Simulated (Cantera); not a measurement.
# Reactions in the system Fe-O-S

Source: NASA polynomial tables (part measured, part estimated), evaluated in Cantera. Values are per mole of reaction as written; species without (g) are pure solids or liquids, kept so even where they would boil at 1 bar.

2 Fe₂O₃ + 9 SO₂(g) = 2 Fe₂(SO₄)₃ + 3 S

| T (K) | ΔH° (kJ) | ΔS° (J/K) | ΔG° (kJ) | log10 K |
|---|---|---|---|---|
| 475 | -825.1 | -1649.8 | -41.5 | 4.56 |
| 575 | -813.3 | -1627.2 | 122.3 | -11.11 |
| 675 | -802.8 | -1610.3 | 284.2 | -21.99 |
| 775 | -793.9 | -1598.0 | 444.5 | -29.96 |
| 875 | -785.2 | -1587.5 | 603.8 | -36.05 |
| 975 | -775.0 | -1576.4 | 762.0 | -40.82 |
| 1075 | -762.6 | -1564.3 | 919.1 | -44.66 |
